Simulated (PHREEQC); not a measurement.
A made-up water analysis in mg/L, 25 °C, pH 3.79, pe 10.6:

```json
[
 {"constituent": "Na", "mg/L": "13.2"},
 {"constituent": "K", "mg/L": "1.34"},
 {"constituent": "Ca", "mg/L": "72.2"},
 {"constituent": "Mg", "mg/L": "31.6"},
 {"constituent": "Cl", "mg/L": "60.5"},
 {"constituent": "S(6) as SO4", "mg/L": "257"},
 {"constituent": "Pb", "mg/L": "8.08"},
 {"constituent": "Ba", "mg/L": "0.876"},
 {"constituent": "F", "mg/L": "3.24"},
 {"constituent": "Zn", "mg/L": "4.51"},
 {"constituent": "Li", "mg/L": "0.0661"}
]
```

Cl is adjusted to close the charge balance.
Valence states are taken as typed.

Computed with PHREEQC (ion-association model, wateq4f.dat).

### Question
Give the saturation index SI = log(IAP/K) of Goslarite (ZnSO4:7H2O), Gypsum (CaSO4:2H2O), Pb(OH)2 (Pb(OH)2), Cotunnite (PbCl2), Epsomite (MgSO4:7H2O), before anything precipitates. Which could form?

### Answer
Goslarite -5.32; Gypsum -1.27; Pb(OH)2 -5.36; Cotunnite -5.62; Epsomite -3.87. All of them are undersaturated. (pH 3.79.)

A positive SI says that a solid can form, not how fast.
